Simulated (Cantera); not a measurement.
A closed system holds: 1 mol NF₃, 0.12 mol SO₂, 0.34 mol N₂, at 2073.15 K and 67.0 mbar.

Cantera equilibrium calculation (NASA polynomials, part measured and part estimated; ideal gas, pure solids and liquids). Candidate condensed phases: S; 35 gas species. The tables' values for SOF₂, SF₃ are old estimates; treat these amounts as uncertain. Rates play no part.

Base state: F 0.748, N₂ 0.214, SO₂ 0.0214, SOF₂ 0.00593, O₂ 0.00536, SF₂ 0.00230, NO 0.000775, O 0.000325 (mole fractions); condensed: gas only.

Task: What changes in the equilibrium state with this change: SO₂ from 0.12 to 0.34 mol?

Result: 
| species | before | after |
|---|---|---|
| F | 0.748 | 0.700 |
| N₂ | 0.214 | 0.205 |
| SO₂ | 0.0214 | 0.0659 |
| SOF₂ | 0.00593 | 0.0119 |
| SO₂F₂ | 0.000227 | 0.000611 |
| SO | 0.000318 | 0.000728 |

Task: What changes in the equilibrium state with this change: temperature from 2073.15 K to 3125 K?

Result: 
```tsv
species	before	after
F	0.748	0.727
N₂	0.214	0.202
O	0.000325	0.0354
SO₂	0.0214	0.00148
S	1.50e-6	0.0159
SO	0.000318	0.0108
SO₂F₂	0.000227	<1e-9
SF₄	0.000119	<1e-9
SF₃	0.000309	5.50e-9
SOF₂	0.00593	1.81e-7
```
